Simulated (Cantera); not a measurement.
Predominance diagram of Ti at 625 K against the partial pressures of O2 and N2 (log10, bar). Cantera with NASA thermochemical tables; ideal gases at 1 bar, condensed phases pure. Candidates: Ti(α), TiN(s), TiO(s), TiO2(rutile), Ti2O3(s), Ti3O5(s), Ti4O7(s). Only these pure phases compete in this equilibrium. TiN, TiO: taken at fixed stoichiometry. Not in the tables: Magnéli phases beyond Ti4O7, Ti2N.

```
log p(N2) \ log p(O2)
        columns: -51, -47.4, -43.7, -40.1, -36.4, -32.8, -29.1, -25.5, -21.9, -18.2, -14.6, -10.9, -7.3, -3.6, 0
      0  A A B B B B B B B B B B B B B
   -3.1  A B B B B B B B B B B B B B B
   -6.2  A B B B B B B B B B B B B B B
   -9.3  A B B B B B B B B B B B B B B
  -12.4  B B B B B B B B B B B B B B B
  -15.5  B B B B B B B B B B B B B B B
  -18.6  B B B B B B B B B B B B B B B
  -21.7  B B B B B B B B B B B B B B B
  -24.8  B B B B B B B B B B B B B B B
  -27.9  B B B B B B B B B B B B B B B
    -31  B B B B B B B B B B B B B B B
```

A: TiN(s); B: TiO2(rutile).
